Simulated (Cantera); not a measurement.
Mixture: C2H4 : O2 : N2 = 1 : 7.14 : 41.4 (molar parts), equivalence ratio 0.42, at 4.60 bar, adiabatic and at constant volume. Ignition delay is the time to a rise of 400 K.

Detailed kinetics in Cantera: GRI-Mech 3.0 (53 species, 325 reactions). GRI-Mech 3.0 was tuned for natural gas; its chemistry of ethylene as a main component is partial and can be far from experiment. Where the delays flatten at high temperature, the 400 K rule measures the pace of heat release, not the induction time.

Question: What does this change do: pressure from 4.60 bar to 0.860 bar?

Answer: 
| quantity | before | after |
|---|---|---|
| delay at 1175 K | 1.53 ms | 0.630 ms |
| delay at 1325 K | 58.7 µs | 0.155 ms |
| delay at 1475 K | 17.9 µs | 74.3 µs |
| delay at 1625 K | 9.24 µs | 44.1 µs |
| delay at 1775 K | 5.84 µs | 33.2 µs |

Question: What does this change do: 4.2 parts H2O added?

Answer: 
| quantity | before | after |
|---|---|---|
| delay at 1175 K | 1.53 ms | 1.34 ms |
| delay at 1325 K | 58.7 µs | 68.1 µs |
| delay at 1475 K | 17.9 µs | 18.2 µs |
| delay at 1625 K | 9.24 µs | 9.54 µs |
| delay at 1775 K | 5.84 µs | 6.84 µs |
